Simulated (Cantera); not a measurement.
Source: NASA polynomial tables (part measured, part estimated), evaluated in Cantera. Values are per mole of reaction as written; species without (g) are pure solids or liquids, kept so even where they would boil at 1 bar.

N2O(g) + 2 Si ⇌ Si2N2O, with ΔH° = -1029.1 kJ and ΔS° = -211.6 J/K at 300 K.

### Question
How far is the shortcut ΔG° ≈ ΔH°(300 K) − T·ΔS°(300 K) from the full temperature-dependent value at 1275, 1375, 1475, 1575, 1675, 1775, 1875 K?

### Answer
```
T (K)  shortcut (kJ)  full (kJ)  difference (kJ)  difference in log10 K  condensed phases
-----  -------------  ---------  ---------------  ---------------------  ----------------
1275          -759.3     -762.9              3.6                  -0.15  Si(s), Si2N2O(s)
1375          -738.1     -742.7              4.6                  -0.17  Si(s), Si2N2O(s)
1475          -716.9     -722.6              5.6                  -0.20  Si(s), Si2N2O(s)
1575          -695.8     -702.5              6.7                  -0.22  Si(s), Si2N2O(s)
1675          -674.6     -682.5              7.9                  -0.25  Si(s), Si2N2O(s)
1775          -653.4     -657.6              4.1                  -0.12  Si(l), Si2N2O(s)
1875          -632.3     -631.8             -0.5                   0.01  Si(l), Si2N2O(s)
```
The shortcut ignores heat capacities and the phase changes listed.
